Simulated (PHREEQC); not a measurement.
Consider water at 20 °C with 0.0063 mol H3BO3, 0.012 mol Na2SO4 and 0.004 mol KCl per kg of water. Closed to the air; pH follows from the charge balance.

All values are PHREEQC results (Pitzer model, pitzer.dat), not measurements.

Each row changes one thing in this solution. No solid was allowed to form.

```tsv
case	pH	B(OH)4- (mol/kgw)	B3O3(OH)4- (mol/kgw)	SI of Boric_acid,s (B(OH)3)
as made	5.80	2.82e-6	5.92e-9	-2.17
KCl left out	(withheld)	2.81e-6	5.92e-9	-2.17
Na2SO4 from 0.012 to 0.12 mol/kgw	5.94	5.04e-6	1.18e-8	-2.19
Na2SO4 from 0.012 to 0.018 mol/kgw	5.83	3.06e-6	6.51e-9	-2.17
Na2SO4 from 0.012 to 0.0012 mol/kgw	5.73	2.16e-6	4.43e-9	-2.17
diluted 5-fold with water	6.10	9.98e-7	8.19e-11	-2.87
Na2SO4 left out	5.72	2.03e-6	4.16e-9	-2.17
H3BO3 from 0.0063 to 0.0126 mol/kgw	5.65	3.97e-6	3.35e-8	(withheld)
```

Question: What belongs in the gaps?

Answer: 
- KCl left out, pH: 5.81
- H3BO3 from 0.0063 to 0.0126 mol/kgw, SI of Boric_acid,s (B(OH)3): -1.87
